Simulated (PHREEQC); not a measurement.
Part of a PHREEQC output (ion-association model, phreeqc.dat) (species under 1e-09 mol/kgw left out):

```
Initial solution 1.

-----------------------------Solution composition------------------------------

	Elements           Molality       Moles

	Na                1.100e-03   1.100e-03
	P                 1.100e-03   1.100e-03

----------------------------Description of solution----------------------------

                                       pH  =   5.037      Charge balance
                                       pe  =   4.000
    Specific Conductance (µS/cm,  79°C)  = 225
                        Density (g/cm³)  =   0.97695
                               Volume (L)  =   1.02373
                        Activity of water  =   1.000
                 Ionic strength (mol/kgw)  =   1.121e-03
                       Mass of water (kg)  =   1.000e+00
                 Total alkalinity (eq/kg)  =   7.628e-18
                       Temperature (°C)  =  79.00
                           Pressure (atm)  = 100.00
                  Electrical balance (eq)  =  -4.899e-17
 Percent error, 100*(Cat-|An|)/(Cat+|An|)  =  -0.00
                               Iterations  =   8
                                  Total H  = 1.110146e+02
                                  Total O  = 5.551062e+01

----------------------------Distribution of species----------------------------

                                               Log       Log       Log    mole V
   Species          Molality    Activity  Molality  Activity     Gamma  cm³/mol

   H+              9.563e-06   9.192e-06    -5.019    -5.037    -0.017      0.00
   OH-             3.030e-08   2.906e-08    -7.518    -7.537    -0.018     -4.98
   H2O             5.551e+01   1.000e+00     1.744    -0.000     0.000     18.44
Na            1.100e-03
   Na+             1.100e-03   1.055e-03    -2.959    -2.977    -0.018      0.36
   NaHPO4-         1.949e-08   1.870e-08    -7.710    -7.728    -0.018     31.73
P             1.100e-03
   H2PO4-          1.086e-03   1.042e-03    -2.964    -2.982    -0.018     31.20
   HPO4-2          1.181e-05   1.001e-05    -4.928    -5.000    -0.072      3.30
   H3PO4           2.292e-06   2.293e-06    -5.640    -5.640     0.000     48.48
   NaHPO4-         1.949e-08   1.870e-08    -7.710    -7.728    -0.018     31.73

------------------------------Saturation indices-------------------------------

  Phase               SI** log IAP   log K(352 K, 100 atm)

  H2(g)           -18.29    -21.46   -3.17  H2
  H2O(g)           -0.32     -0.00    0.32  H2O
  O2(g)           -31.62    -34.78   -3.15  O2

**For a gas, SI = log10(fugacity). Fugacity = pressure * phi / 1 atm.
  For ideal gases, phi = 1.
```

Q: What share of the P does its main species hold, and what mean charge does dissolved P carry?

A: H2PO4- holds 99 % of the P; over all its species the charge per P is -1.01.

Precipitation was switched off in this run. Under pressure, the constants of complexes without a molar volume in the database are unreliable. Away from 25 °C the constants follow the database's enthalpies or fits; those with neither stay at their 25 °C values. Rows of some solids may be left out of the saturation table. The pe isn't typed and stays at its default of 4, so the indices of metals, sulfur and redox gases mean little. Solids whose constants lack an enthalpy keep their 25 °C log K in the table. Solids without a molar volume get a wrong pressure term in the table.
